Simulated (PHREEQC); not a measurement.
Make-up at 9.6 °C: 0.0026 mol Al2(SO4)3, 2.2e-05 mol H3AsO4 and 0.02 mol NaHCO3 per kg of water. Closed to the air; pH follows from the charge balance.

Equilibrium calculation in PHREEQC: ion-association model, wateq4f.dat.

### Question
The ionic strength comes out as 0.0330 mol/kgw. What activity coefficients do SO4-2, NaSO4-, AlOH+2, HCO3-, Na+ get?

### Answer
SO4-2 0.52, NaSO4- 0.86, AlOH+2 0.53, HCO3- 0.86, Na+ 0.85.

Precipitation was switched off in this run. Saturation is exceeded, for instance for Al(OH)3(a), Boehmite (slow to form); the values hold only as long as no solid forms. The constant of AlAsO4:2H2O wasn't checked at its source and may be off. Away from 25 °C the constants follow the database's enthalpies or fits; those with neither stay at their 25 °C values.
